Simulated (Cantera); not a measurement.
Reactions in the system Cu-N-O

Source: NASA polynomial tables (part measured, part estimated), evaluated in Cantera. Values are per mole of reaction as written; species without (g) are pure solids or liquids, kept so even where they would boil at 1 bar.

NO(g) + CuO = NO₂(g) + Cu

```tsv
T (K)	ΔH° (kJ)	ΔS° (J/K)	ΔG° (kJ)	log10 K
350	98.4	18.2	92.0	-13.74
400	97.9	16.8	91.2	-11.91
450	97.4	15.5	90.4	-10.49
500	96.8	14.4	89.6	-9.36
550	96.3	13.5	88.9	-8.44
600	95.9	12.7	88.3	-7.68
650	95.4	11.9	87.7	-7.04
700	95.0	11.3	87.1	-6.50
750	94.5	10.7	86.5	-6.03
800	94.1	10.1	86.0	-5.62
850	93.7	9.6	85.5	-5.25
```
